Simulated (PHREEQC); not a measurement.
Part of a PHREEQC output (ion-association model, phreeqc.dat) (species under 1e-09 mol/kgw left out):

```
Initial solution 1.

-----------------------------Solution composition------------------------------

	Elements           Molality       Moles

	K                 4.500e-02   4.500e-02
	Na                5.000e-04   5.000e-04
	Si                2.500e-04   2.500e-04

----------------------------Description of solution----------------------------

                                       pH  =  12.563      Charge balance
                                       pe  =   4.000
    Specific Conductance (µS/cm,  25°C)  = 10741
                        Density (g/cm³)  =   0.99936
                               Volume (L)  =   1.00321
                        Activity of water  =   0.998
                 Ionic strength (mol/kgw)  =   4.557e-02
                       Mass of water (kg)  =   1.000e+00
                 Total alkalinity (eq/kg)  =   4.550e-02
                       Temperature (°C)  =  25.00
                  Electrical balance (eq)  =   2.776e-17
 Percent error, 100*(Cat-|An|)/(Cat+|An|)  =   0.00
                               Iterations  =  10
                                  Total H  = 1.110583e+02
                                  Total O  = 5.555239e+01

----------------------------Distribution of species----------------------------

                                               Log       Log       Log    mole V
   Species          Molality    Activity  Molality  Activity     Gamma  cm³/mol

   OH-             4.518e-02   3.694e-02    -1.345    -1.433    -0.087     -3.89
   H2O             5.551e+01   9.985e-01     1.744    -0.001     0.000     18.07
K             4.500e-02
   K+              4.500e-02   3.685e-02    -1.347    -1.434    -0.087      9.16
Na            5.000e-04
   Na+             5.000e-04   4.150e-04    -3.301    -3.382    -0.081     -1.22
Si            2.500e-04
   H3SiO4-         1.755e-04   1.443e-04    -3.756    -3.841    -0.085     28.15
   H2SiO4-2        7.425e-05   3.587e-05    -4.129    -4.445    -0.316     (0)
   H4SiO4          2.649e-07   2.677e-07    -6.577    -6.572     0.005     52.08

------------------------------Saturation indices-------------------------------

  Phase               SI** log IAP   log K(298 K,   1 atm)

  Chalcedony       -3.02     -6.57   -3.55  SiO2
  H2(g)           -33.17    -36.28   -3.10  H2
  H2O(g)           -1.50     -0.00    1.50  H2O
  O2(g)           -16.94    -19.83   -2.89  O2
  Quartz           -2.59     -6.57   -3.98  SiO2
  SiO2(a)          -3.86     -6.57   -2.71  SiO2

**For a gas, SI = log10(fugacity). Fugacity = pressure * phi / 1 atm.
  For ideal gases, phi = 1.
```

What share of the Si does its main species hold, and what mean charge does dissolved Si carry?

H3SiO4- holds 70 % of the Si; over all its species the charge per Si is -1.30.

No solid was allowed to form. Species that the database lacks are ignored. Rows of some solids may be left out of the saturation table. The pe isn't typed and stays at its default of 4, so the indices of metals, sulfur and redox gases mean little.
